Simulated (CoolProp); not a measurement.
Values from CoolProp's reference Helmholtz-energy equation of state, Akasaka 2012.

**Question.** For CF3OCH3 (HFE-143m), give the phase and the density (kg/m³), isothermal compressibility (1/MPa), expansivity (1/kK) at 9.95 °C and 4870 kPa; 32.75 °C and 4870 kPa; 146.85 °C and 4870 kPa.

**Answer.** 
- 9.95 °C and 4870 kPa: liquid; density 1160, isothermal compressibility 0.00341, expansivity 2.45
- 32.75 °C and 4870 kPa: liquid; density 1090, isothermal compressibility 0.00507, expansivity 2.90
- 146.85 °C and 4870 kPa: supercritical; density 238, isothermal compressibility 0.383, expansivity 12.5
